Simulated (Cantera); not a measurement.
Cantera run:

```python
import numpy as np
import cantera as ct

gas_names = """
    CO2 TiO CO O
""".split()
cond_names = """
    C(gr) Ti4O7(s) Ti4O7(L) TiO(a) TiO(b) TiO(L) TiO2(ru) TiO2(L) TiC(s) TiC(L)
""".split()


# ... load() reads the species with a 1 bar reference pressure and builds the phases ...
species = {s.name: s for s in load("nasa_gas.yaml", gas_names) + load("nasa_condensed.yaml", cond_names)}
# Each term lists the table entries of one substance; the one whose range holds T is used.
reactions = {
    '3 C + 2 Ti4O7 = 8 TiO + 3 CO2(g)':
        [(-3, ['C(gr)']), (-2, ['Ti4O7(s)', 'Ti4O7(L)']), (8, ['TiO(a)', 'TiO(b)', 'TiO(L)']), (3, ['CO2'])],
    'CO2(g) + TiO(g) = TiO2 + CO(g)':
        [(-1, ['CO2']), (-1, ['TiO']), (1, ['TiO2(ru)', 'TiO2(L)']), (1, ['CO'])],
    '3 O(g) + TiC = TiO + CO2(g)':
        [(-3, ['O']), (-1, ['TiC(s)', 'TiC(L)']), (1, ['TiO(a)', 'TiO(b)', 'TiO(L)']), (1, ['CO2'])],
}


def pick(names, T):
    return next(species[n] for n in names if species[n].thermo.min_temp <= T <= species[n].thermo.max_temp)


results = []
for label, terms in reactions.items():
    print(label)
    print("     T/K   dH/kJ  dS/(J/K)   dG/kJ   log10 K")
    for T in [1325, 1425, 1525, 1625, 1725, 1825, 1925, 2025]:
        used = [(nu, pick(names, T)) for nu, names in terms]
        dH = sum(nu * s.thermo.h(T) for nu, s in used) / 1e6
        dS = sum(nu * s.thermo.s(T) for nu, s in used) / 1e3
        dG = dH - T * dS / 1e3
        logK = -dG * 1e6 / (ct.gas_constant * T * np.log(10))
        results.append((label, T, dH, dS, dG, logK, [s.name for _, s in used]))
        print(f"{T:8g} {dH:8.1f} {dS:8.1f} {dG:8.1f} {logK:8.2f}")
```

Result:

```
3 C + 2 Ti4O7 = 8 TiO + 3 CO2(g)
     T/K   dH/kJ  dS/(J/K)   dG/kJ   log10 K
    1325   1295.7    489.5    647.1   -25.51
    1425   1297.6    490.9    598.0   -21.92
    1525   1300.6    492.9    548.9   -18.80
    1625   1304.7    495.5    499.4   -16.05
    1725   1309.9    498.6    449.7   -13.62
    1825   1316.2    502.2    399.7   -11.44
    1925   1323.6    506.1    349.3    -9.48
    2025   1207.2    440.2    315.7    -8.14
CO2(g) + TiO(g) = TiO2 + CO(g)
     T/K   dH/kJ  dS/(J/K)   dG/kJ   log10 K
    1325   -699.4   -174.8   -467.8    18.44
    1425   -697.8   -173.7   -450.3    16.51
    1525   -696.2   -172.6   -433.0    14.83
    1625   -694.6   -171.6   -415.8    13.37
    1725   -693.0   -170.6   -398.7    12.07
    1825   -691.4   -169.7   -381.7    10.92
    1925   -689.8   -168.9   -364.8     9.90
    2025   -688.2   -168.1   -347.9     8.97
3 O(g) + TiC = TiO + CO2(g)
     T/K   dH/kJ  dS/(J/K)   dG/kJ   log10 K
    1325  -1502.3   -270.9  -1143.4    45.07
    1425  -1501.6   -270.4  -1116.3    40.92
    1525  -1500.7   -269.8  -1089.3    37.31
    1625  -1499.6   -269.1  -1062.4    34.15
    1725  -1498.5   -268.4  -1035.5    31.35
    1825  -1497.1   -267.6  -1008.7    28.87
    1925  -1495.7   -266.9   -982.0    26.64
    2025  -1452.3   -245.4   -955.3    24.64
```

Cantera with NASA thermochemical tables; ideal gases at 1 bar, condensed phases pure. TiC, TiO: taken at fixed stoichiometry. Condensed species are held in their standard states even where they would react or evaporate.
